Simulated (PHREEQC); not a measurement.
Part of a PHREEQC output (ion-association model, phreeqc.dat) (species under 1e-09 mol/kgw left out):

```
Initial solution 1.

-----------------------------Solution composition------------------------------

	Elements           Molality       Moles

	C(4)              1.740e-05   1.740e-05
	K                 1.842e-02   1.842e-02

----------------------------Description of solution----------------------------

                                       pH  =  10.515      Charge balance
                                       pe  =   4.000
    Specific Conductance (µS/cm,  95°C)  = 13460
                        Density (g/cm³)  =   0.96280
                               Volume (L)  =   1.03972
                        Activity of water  =   0.999
                 Ionic strength (mol/kgw)  =   1.843e-02
                       Mass of water (kg)  =   1.000e+00
                 Total alkalinity (eq/kg)  =   1.842e-02
                       Total CO2 (mol/kg)  =   1.740e-05
                       Temperature (°C)  =  95.00
                  Electrical balance (eq)  =   1.735e-17
 Percent error, 100*(Cat-|An|)/(Cat+|An|)  =   0.00
                               Iterations  =   9
                                  Total H  = 1.110308e+02
                                  Total O  = 5.552466e+01

----------------------------Distribution of species----------------------------

                                               Log       Log       Log    mole V
   Species          Molality    Activity  Molality  Activity     Gamma  cm³/mol

   OH-             1.839e-02   1.568e-02    -1.735    -1.805    -0.069     -5.32
   H2O             5.551e+01   9.994e-01     1.744    -0.000     0.000     18.73
C(4)          1.740e-05
   CO3-2           1.367e-05   7.558e-06    -4.864    -5.122    -0.257    -11.88
   HCO3-           3.728e-06   3.215e-06    -5.428    -5.493    -0.064     25.18
K             1.842e-02
   K+              1.842e-02   1.572e-02    -1.735    -1.804    -0.069     10.18
O(0)          1.161e-09

------------------------------Saturation indices-------------------------------

  Phase               SI** log IAP   log K(368 K,   1 atm)

  CO2(g)           -7.64     -9.61   -1.96  CO2
  H2(g)           -29.32    -32.43   -3.11  H2
  H2O(g)           -0.08     -0.00    0.08  H2O
  O2(g)            -6.12     -9.23   -3.11  O2

**For a gas, SI = log10(fugacity). Fugacity = pressure * phi / 1 atm.
  For ideal gases, phi = 1.
```

Question: What share of the C does its main species hold, and what mean charge does dissolved C carry?

Answer: CO3-2 holds 79 % of the C; over all its species the charge per C is -1.79.

This is a speciation only: nothing precipitates in the calculation. Constants without temperature data keep their 25 °C values here. Rows of some solids may be left out of the saturation table. The pe isn't typed and stays at its default of 4, so the indices of metals, sulfur and redox gases mean little. Solids whose constants lack an enthalpy keep their 25 °C log K in the table.
